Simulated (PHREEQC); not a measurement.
Synthetic water in mmol/kgw, 25 °C, pH 7.03, pe 11.1:

| constituent | mmol/kgw |
|---|---|
| Na | 95 |
| K | 24.5 |
| Ca | 15.8 |
| Mg | 23.2 |
| Cl | 171 |
| S(6) | 10.7 |
| Alkalinity (meq/kgw) | 0.38 |
| Br | 0.449 |
| Pb | 0.0505 |
| Si | 0.182 |
| O(0) (counted as O atoms) | 0.52 |
| N(5) | 0.0386 |
| B | 0.281 |

Valence states are taken as typed.

Model: ion-association model, phreeqc.dat, run in PHREEQC.

Question: Give the saturation index SI = log(IAP/K) of Quartz (SiO2), Anglesite (PbSO4), Halite (NaCl), Chalcedony (SiO2), before anything precipitates. Which could form?

Answer: Quartz +0.27; Anglesite -0.44; Halite -3.64; Chalcedony -0.16. Supersaturated: Quartz. (pH 7.03.)

A positive SI says that a solid can form, not how fast.
